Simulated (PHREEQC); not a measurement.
Solution (20 °C): 2.8 mmol/kgw NaH2PO4 and 0.087 mmol/kgw H4SiO4. Closed to the air; pH follows from the charge balance.

Model: ion-association model, wateq4f.dat, run in PHREEQC.

### Question
Give the saturation index SI = log(IAP/K) of Chalcedony (SiO2), Quartz (SiO2), SiO2(a) (SiO2), before anything precipitates. Which could form?

### Answer
Chalcedony -0.45; Quartz -0.00; SiO2(a) -1.31. All of them are undersaturated. (pH 4.93.)

H3PO4, which wateq4f.dat lacks, is added to it with the constant of phreeqc.dat.

A positive SI says that a solid can form, not how fast.
